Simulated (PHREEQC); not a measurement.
Consider water at 20 °C with 0.59 mol H2SO4, 0.013 mol CuSO4 and 6.3e-05 mol MgSO4 per kg of water. It is in equilibrium with CO2 at log p = 0 (atm). Otherwise closed; pH follows from the charge balance.

Equilibrium calculation in PHREEQC: ion-association model, wateq4f.dat.

Task: Give the saturation index SI = log(IAP/K) of Epsomite (MgSO4:7H2O), Chalcanthite (CuSO4:5H2O), before anything precipitates. Which could form?

Result: Epsomite -4.85; Chalcanthite -2.11. All of them are undersaturated. (pH 0.32.)

The ionic strength is past about 0.7 mol/kgw, beyond the range of this activity model, so the values are rough.
